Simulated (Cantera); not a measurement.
What does this Cantera script print?

```python
import numpy as np
import cantera as ct

gas_names = """
    F FO FO2 F2 F2O FS2F,fluorodisu N NF NF2 NF3 NO NO2 NO3 N2 N2O O O2 O3 S SF SF2 SF3 SF4 SF5 SF6 SN
    SO SOF2 SO2 SO2F2 SO3 S2 S2F2,thiothiony S2O S8
""".split()
cond_names = """
    S(cr1) S(cr2) S(L)
""".split()


# ... load() reads the species with a 1 bar reference pressure and builds the phases ...
atoms = {
    'SF6': {'S': 1, 'F': 6},
    'O2': {'O': 2},
    'N2': {'N': 2},
}
top_T = {}  # K; cautious upper limits of use, not melting points


# ... equilibrate(T, P, feed) seeds the gas with the atoms and calls Mixture.equilibrate('TP', solver="vcs", rtol=1e-11, max_steps=5000) ...
results = []
T = 623.15  # K
P = 210  # Pa
for m in [0.73, 1.2, 2.1, 3.5, 5.9, 10, 17, 28, 48]:
    feed = {'SF6': 1, 'O2': 0.31, 'N2': m}  # mol
    mix = equilibrate(T, P, feed)
    results.append((T, P, feed, dict(zip(mix.species_names, mix.species_moles))))

top = {s: max(r[3][s] / sum(r[3][g] for g in gas_names) for r in results) for s in gas_names}
cols = sorted((s for s in top if top[s] > 0.001), key=lambda s: -top[s])[:6]
seen = [c for c in cond_names if any(r[3].get(c, 0) > 1e-12 for r in results)]
print("log10 of partial pressures in bar; condensed amounts in mol")
print(f"{'n(N2)':>10s}" + "".join(f"{s[:9]:>10s}" for s in cols + seen))
for T, P, feed, n in results:
    ng = sum(n[g] for g in gas_names)
    print(f"{feed['N2']:10.4g}" + "".join(f"{np.log10(max(n[s] / ng * P / 1e5, 1e-99)):10.3f}" for s in cols)
          + "".join(f"{n.get(c, 0):10.4g}" for c in seen))
```

Result:

```
log10 of partial pressures in bar; condensed amounts in mol
     n(N2)        N2       SF6        O2
      0.73    -3.124    -2.987    -3.496
       1.2    -2.998    -3.077    -3.586
       2.1    -2.888    -3.211    -3.719
       3.5    -2.816    -3.360    -3.869
       5.9    -2.765    -3.536    -4.044
        10    -2.731    -3.731    -4.240
        17    -2.710    -3.940    -4.449
        28    -2.698    -4.145    -4.653
        48    -2.689    -4.371    -4.879
```

Equilibrium computed with Cantera from the NASA thermochemical tables; the gas is ideal and each condensed phase is pure.
